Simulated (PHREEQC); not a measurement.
Part of a PHREEQC output (ion-association model, wateq4f.dat) (species under 1e-09 mol/kgw left out):

```
Initial solution 1.

-----------------------------Solution composition------------------------------

	Elements           Molality       Moles

	Cl                4.868e-01   4.868e-01
	Cu(2)             4.000e-04   4.000e-04
	Fe(3)             9.200e-02   9.200e-02

----------------------------Description of solution----------------------------

                                       pH  =   0.793      Charge balance
                                       pe  =   4.000
                        Activity of water  =   0.988
                 Ionic strength (mol/kgw)  =   5.029e-01
                       Mass of water (kg)  =   1.000e+00
                 Total alkalinity (eq/kg)  =  -3.940e-01
                       Temperature (°C)  =  20.00
                  Electrical balance (eq)  =   2.619e-12
 Percent error, 100*(Cat-|An|)/(Cat+|An|)  =   0.00
                               Iterations  =  14
                                  Total H  = 1.112229e+02
                                  Total O  = 5.550647e+01

----------------------------Distribution of species----------------------------

                                               Log       Log       Log    mole V
   Species          Molality    Activity  Molality  Activity     Gamma  cm³/mol

   H+              2.103e-01   1.610e-01    -0.677    -0.793    -0.116      0.00
   H2O             5.551e+01   9.882e-01     1.744    -0.005     0.000     18.05
Cl            4.868e-01
   Cl-             3.930e-01   2.536e-01    -0.406    -0.596    -0.190     (0)
   FeCl+2          5.190e-02   1.126e-02    -1.285    -1.948    -0.664     (0)
   FeCl2+          2.038e-02   1.499e-02    -1.691    -1.824    -0.134     (0)
   FeCl3           3.386e-04   3.801e-04    -3.470    -3.420     0.050     (0)
   CuCl+           6.732e-05   4.388e-05    -4.172    -4.358    -0.186     (0)
   CuCl2           5.038e-06   5.657e-06    -5.298    -5.247     0.050     (0)
   CuCl3-          7.137e-09   4.652e-09    -8.146    -8.332    -0.186     (0)
Cu(2)         4.000e-04
   Cu+2            3.276e-04   8.245e-05    -3.485    -4.084    -0.599     (0)
   CuCl+           6.732e-05   4.388e-05    -4.172    -4.358    -0.186     (0)
   CuCl2           5.038e-06   5.657e-06    -5.298    -5.247     0.050     (0)
   CuCl3-          7.137e-09   4.652e-09    -8.146    -8.332    -0.186     (0)
Fe(3)         9.200e-02
   FeCl+2          5.190e-02   1.126e-02    -1.285    -1.948    -0.664     (0)
   FeCl2+          2.038e-02   1.499e-02    -1.691    -1.824    -0.134     (0)
   Fe+3            1.912e-02   1.727e-03    -1.718    -2.763    -1.044     (0)
   FeCl3           3.386e-04   3.801e-04    -3.470    -3.420     0.050     (0)
   FeOH+2          2.339e-04   5.075e-05    -3.631    -4.295    -0.664     (0)
   Fe2(OH)2+4      1.172e-05   8.554e-08    -4.931    -7.068    -2.137     (0)
   Fe(OH)2+        1.227e-07   8.507e-08    -6.911    -7.070    -0.159     (0)
   Fe3(OH)4+5      5.300e-09   2.431e-12    -8.276   -11.614    -3.339     (0)

------------------------------Saturation indices-------------------------------

  Phase               SI** log IAP   log K(293 K,   1 atm)

  Atacamite       -13.97     -6.40    7.57  Cu2(OH)3Cl
  Cu(OH)2         -11.34     -2.51    8.83  Cu(OH)2
  Fe(OH)2.7Cl.3     2.23     -0.81   -3.04  Fe(OH)2.7Cl0.3
  Fe(OH)3(a)       -5.29     -0.40    4.89  Fe(OH)3
  Goethite          0.43     -0.39   -0.82  FeOOH
  H2(g)            -9.59    -12.71   -3.13  H2
  H2O(g)           -1.65     -0.01    1.64  H2O
  Hematite          2.84     -0.78   -3.62  Fe2O3
  Maghemite        -7.17     -0.78    6.39  Fe2O3
  Melanothallite   -9.16     -5.28    3.88  CuCl2
  O2(g)           -65.75    -68.60   -2.85  O2
  Tenorite        -10.31     -2.50    7.81  CuO

**For a gas, SI = log10(fugacity). Fugacity = pressure * phi / 1 atm.
  For ideal gases, phi = 1.
```

Problem. What share of the Fe does its main species hold, and what mean charge does dissolved Fe carry?

Solution. FeCl+2 holds 56 % of the Fe; over all its species the charge per Fe is 1.98.

No solid was allowed to form. Examples of supersaturated solids here: Hematite (slow to form), Goethite (slow to form). Others may be too. Rows of some solids may be left out of the saturation table. The pe isn't typed and stays at its default of 4, so the indices of metals, sulfur and redox gases mean little.
